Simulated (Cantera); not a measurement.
An isothermal, constant-pressure homogeneous reactor starts with 2.52 % C₂H₄, 0.524 % O₂, 97.0 % N₂, at 1198 K and 500000 Pa.

Cantera simulation using GRI-Mech 3.0 (53 species, 325 reactions); the numbers are that mechanism's predictions, not measurements. GRI-Mech 3.0 was tuned for natural gas; its chemistry of ethylene as a main component is partial and can be far from experiment. GRI-Mech 3.0 stops at C3 and has no aromatics, soot or wall deposition, so with more carbon than oxygen in the feed, carbon stays in small species such as C2H2 where larger ones or solid carbon would form.

One state of this run: x C₂H₄ = 0.0151; x O₂ = 3.01e-7; x CO₂ = 9.57e-5; x CH₂O = 8.51e-7; x CH₃ = 6.99e-7. x: mole fraction; the columns are a selection and need not sum to one.

Task: Which value of t (s) does it belong to?
A. 0.00413
B. 0.0311
C. 36.4
D. 0.0854

Result: D, 0.0854
